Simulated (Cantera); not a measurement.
Feed: 1 mol TiO2, 0.79 mol CO, 0.39 mol N2, equilibrated at 2373.15 K and 1.33 mbar.

Equilibrium computed with Cantera from the NASA thermochemical tables; the gas is ideal and each condensed phase is pure. Candidate condensed phases: C, Ti, TiC, TiN, TiO, TiO2, Ti2O3, Ti3O5, Ti4O7; 27 gas species. Condensed phases not in the tables: Magnéli phases beyond Ti4O7. Equilibrium is a limit: real reactors are often held back by kinetics, nucleation or transport.

Question: What is the equilibrium state?

Answer: 
```
Item                                     Value
-----------------------------------  ---------
x(CO)                                    0.493
x(N2)                                    0.305
x(CO2)                                   0.128
x(TiO2)                                 0.0274
x(O)                                    0.0264
x(O2)                                   0.0165
x(NO)                                  0.00317
x(TiO)                                0.000683
x(N)                                   1.28e-6
n(Ti4O7(l))                          0.241 mol
gas amount                           1.272 mol
log10 activity of Ti3O5(l) (absent)      -0.29
log10 activity of Ti2O3(l) (absent)      -1.05
log10 activity of Ti(l) (absent)         -6.97
```
